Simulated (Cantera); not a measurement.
A closed system holds: 1 mol Ti(NMe2)4, 2.6 mol C3H8, 270 mol N2, held at 1173.15 K and 27.8 Torr.

Method: chemical equilibrium by Gibbs-energy minimisation in Cantera with the NASA 1993 tables (ideal gas, pure condensed phases). Candidate condensed phases: C, C6H6, C7H8, C8H18, Ti, TiC, TiN; 93 gas species. The feed counts by its element totals alone. TiN: taken at fixed stoichiometry. Rates play no part.

Base state: N2 0.924, H2 0.0762, HCN 1.46e-5 (mole fractions); condensed: C(graphite) + TiN(s).

### Question
What changes in the equilibrium state with this change: Ti(NMe2)4 replaced by Ti?

### Answer
| species | before | after |
|---|---|---|
| N2 | 0.924 | 0.963 |
| H2 | 0.0762 | 0.0371 |
| HCN | 1.46e-5 | 1.04e-5 |
| C(graphite), mol | 15.8 | 7.80 |
| TiN(s), mol | 1.00 | 1.00 |
